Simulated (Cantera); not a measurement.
Cantera run:

```python
import numpy as np
import cantera as ct

gas_names = """
    H2O2 N2 NH3
""".split()
cond_names = """
    Hg(cr) Hg(L) HgO(s)
""".split()


# ... load() reads the species with a 1 bar reference pressure and builds the phases ...
species = {s.name: s for s in load("nasa_gas.yaml", gas_names) + load("nasa_condensed.yaml", cond_names)}
# Each term lists the table entries of one substance; the one whose range holds T is used.
reactions = {
    '6 Hg + 3 H2O2(g) + N2(g) = 6 HgO + 2 NH3(g)':
        [(-6, ['Hg(cr)', 'Hg(L)']), (-3, ['H2O2']), (-1, ['N2']), (6, ['HgO(s)']), (2, ['NH3'])],
}


def pick(names, T):
    return next(species[n] for n in names if species[n].thermo.min_temp <= T <= species[n].thermo.max_temp)


results = []
for label, terms in reactions.items():
    print(label)
    print("     T/K   dH/kJ  dS/(J/K)   dG/kJ   log10 K")
    for T in [425, 475, 525, 575, 625]:
        used = [(nu, pick(names, T)) for nu, names in terms]
        dH = sum(nu * s.thermo.h(T) for nu, s in used) / 1e6
        dS = sum(nu * s.thermo.s(T) for nu, s in used) / 1e3
        dG = dH - T * dS / 1e3
        logK = -dG * 1e6 / (ct.gas_constant * T * np.log(10))
        results.append((label, T, dH, dS, dG, logK, [s.name for _, s in used]))
        print(f"{T:8g} {dH:8.1f} {dS:8.1f} {dG:8.1f} {logK:8.2f}")
```

Output:

```
6 Hg + 3 H2O2(g) + N2(g) = 6 HgO + 2 NH3(g)
     T/K   dH/kJ  dS/(J/K)   dG/kJ   log10 K
     425   -224.4   -535.2      3.1    -0.38
     475   -222.3   -530.5     29.7    -3.27
     525   -219.7   -525.5     56.1    -5.59
     575   -216.9   -520.3     82.3    -7.47
     625   -213.8   -515.1    108.2    -9.04
```

Standard-state values (1 bar) from the NASA 1993 polynomials, evaluated with Cantera. Condensed species are held in their standard states even where they would react or evaporate.
